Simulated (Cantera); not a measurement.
Input (Python, Cantera) and output of one run.

```python
import numpy as np
import cantera as ct

gas_names = """
    O2 S2
""".split()
cond_names = """
    Fe(c) FeO(s) FeS(c) Fe2O3(s) Fe3O4(s)
""".split()


# ... load() reads the species with a 1 bar reference pressure and builds the phases ...
species = {s.name: s for s in load("nasa_gas.yaml", gas_names) + load("nasa_condensed.yaml", cond_names)}
T = 1250
g = {n: (s.thermo.h(T) - T * s.thermo.s(T)) / (ct.gas_constant * T * np.log(10)) for n, s in species.items()}
valid = cond_names  # the entries whose range holds T


def stable(la, lb):
    # potentials (over RT ln 10) of the two non-metals from log10 p(O2) and log10 p(S2) in bar
    mu = {}
    mu["O"] = (g["O2"] + la) / 2
    mu["S"] = (g["S2"] + lb) / 2
    cost = {}
    for n in valid:
        c = species[n].composition
        cost[n] = (g[n] - sum(c.get(e, 0) * m for e, m in mu.items())) / c["Fe"]
    return min(cost, key=cost.get)


results = []
for lb in [0, -2.4, -4.8, -7.1, -9.5, -11.9, -14.2, -16.6, -19]:
    row = [stable(la, lb) for la in [-30, -28.6, -27.3, -25.9, -24.5, -23.2, -21.8, -20.5, -19.1, -17.7, -16.4, -15, -13.6, -12.3, -10.9, -9.5, -8.2, -6.8, -5.5, -4.1, -2.7, -1.4, 0]]
    results.append(row)
    print(f"{lb:6.1f}  " + " ".join(f"{valid.index(n):x}" for n in row))
print("key: " + ", ".join(f"{i:x} {n}" for i, n in enumerate(valid)))
```

Result:

```
   0.0  2 2 2 2 2 2 2 2 2 2 2 2 2 2 2 4 4 4 3 3 3 3 3
  -2.4  2 2 2 2 2 2 2 2 2 2 2 2 2 2 4 4 4 4 3 3 3 3 3
  -4.8  2 2 2 2 2 2 2 2 2 2 2 2 1 1 4 4 4 4 3 3 3 3 3
  -7.1  0 0 0 0 0 0 0 0 0 0 0 1 1 1 4 4 4 4 3 3 3 3 3
  -9.5  0 0 0 0 0 0 0 0 0 0 0 1 1 1 4 4 4 4 3 3 3 3 3
 -11.9  0 0 0 0 0 0 0 0 0 0 0 1 1 1 4 4 4 4 3 3 3 3 3
 -14.2  0 0 0 0 0 0 0 0 0 0 0 1 1 1 4 4 4 4 3 3 3 3 3
 -16.6  0 0 0 0 0 0 0 0 0 0 0 1 1 1 4 4 4 4 3 3 3 3 3
 -19.0  0 0 0 0 0 0 0 0 0 0 0 1 1 1 4 4 4 4 3 3 3 3 3
key: 0 Fe(c), 1 FeO(s), 2 FeS(c), 3 Fe2O3(s), 4 Fe3O4(s)
```

Cantera with NASA thermochemical tables; ideal gases at 1 bar, condensed phases pure. FeO, FeS: taken at fixed stoichiometry. Part of the grid cannot be reached: there another gas would pass 10 bar, or a non-metal would condense.
